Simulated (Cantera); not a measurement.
A Cantera script and its output.

```python
import numpy as np
import cantera as ct

gas = ct.Solution("gri30.yaml")
gas.TPX = 1223, 22000, {'CH4': 1, 'O2': 1.33, 'N2': 5.01}
reactor = ct.IdealGasReactor(gas, energy="on", clone=False)
net = ct.ReactorNet([reactor])
net.rtol, net.atol = 1e-08, 1e-16
show = ['CH4', 'O2', 'H2O2', 'NO2', 'CO', 'C2H2', 'CH2O']
times = np.geomspace(4e-06, 0.6, 12)

steps = ct.SolutionArray(gas, extra=["t"])
rows = []
print(f"{'t/s':>10s}{'T/K':>9s}{'P/Pa':>11s}" + "".join(f"{s:>11s}" for s in show))
for t in times:
    while net.time < t:
        t_next = net.step()
        steps.append(gas.state, t=t_next)
    rows.append([np.interp(t, steps.t, y) for y in (steps.T, steps.P, *steps(*show).X.T)])
    print(f"{t:10.3e}{rows[-1][0]:9.1f}{rows[-1][1]:11.4g}" + "".join(f"{x:11.3e}" for x in rows[-1][2:]))
rate = np.gradient(steps.T, steps.t)
print("integrator steps:", len(steps.t))
if steps.T.max() > steps.T[0] + 200:
    print(f"time of steepest temperature rise: {steps.t[rate.argmax()]:.4e} s")
gas.TPX = 1223, 22000, {'CH4': 1, 'O2': 1.33, 'N2': 5.01}
gas.equilibrate("UV")
print(f"equilibrium (UV): T = {gas.T:.1f} K  " + "  ".join(f"{s} {gas[s].X[0]:.3e}" for s in show))
```

It prints:

```
       t/s      T/K       P/Pa        CH4         O2       H2O2        NO2         CO       C2H2       CH2O
 4.000e-06   1223.0    2.2e+04  1.362e-01  1.812e-01  7.505e-13  2.910e-31  3.008e-18  1.424e-27  7.591e-13
 1.182e-05   1223.0    2.2e+04  1.362e-01  1.812e-01  6.509e-12  2.930e-29  8.917e-17  2.808e-25  7.025e-12
 3.493e-05   1223.0    2.2e+04  1.362e-01  1.812e-01  5.594e-11  1.676e-27  2.272e-15  4.777e-23  6.364e-11
 1.032e-04   1223.0    2.2e+04  1.362e-01  1.812e-01  4.685e-10  6.757e-26  5.885e-14  6.221e-21  5.729e-10
 3.050e-04   1223.0    2.2e+04  1.362e-01  1.812e-01  3.600e-09  2.913e-24  1.577e-12  6.239e-19  5.249e-09
 9.012e-04   1223.0    2.2e+04  1.362e-01  1.812e-01  2.220e-08  1.610e-22  4.678e-11  6.205e-17  5.266e-08
 2.663e-03   1223.0    2.2e+04  1.362e-01  1.812e-01  8.337e-08  1.140e-20  1.909e-09  9.335e-15  6.789e-07
 7.869e-03   1223.0    2.2e+04  1.362e-01  1.812e-01  1.068e-07  6.414e-19  1.371e-07  2.980e-12  1.045e-05
 2.325e-02   1223.8  2.201e+04  1.361e-01  1.811e-01  1.700e-07  2.570e-17  6.533e-06  4.091e-10  8.711e-05
 6.871e-02   1230.1  2.213e+04  1.350e-01  1.803e-01  8.004e-07  2.090e-15  1.911e-04  2.608e-08  5.139e-04
 2.030e-01   2703.5  5.424e+04  1.002e-13  1.784e-03  5.066e-08  1.291e-07  9.321e-02  2.212e-16  1.498e-09
 6.000e-01   2703.5  5.424e+04  1.002e-13  1.784e-03  5.066e-08  1.291e-07  9.321e-02  2.212e-16  1.498e-09
integrator steps: 2344
time of steepest temperature rise: 1.2709e-01 s
equilibrium (UV): T = 2703.5 K  CH4 1.196e-13  O2 1.784e-03  H2O2 5.066e-08  NO2 1.291e-07  CO 9.321e-02  C2H2 2.359e-16  CH2O 1.498e-09
```

Detailed kinetics in Cantera: GRI-Mech 3.0 (53 species, 325 reactions).
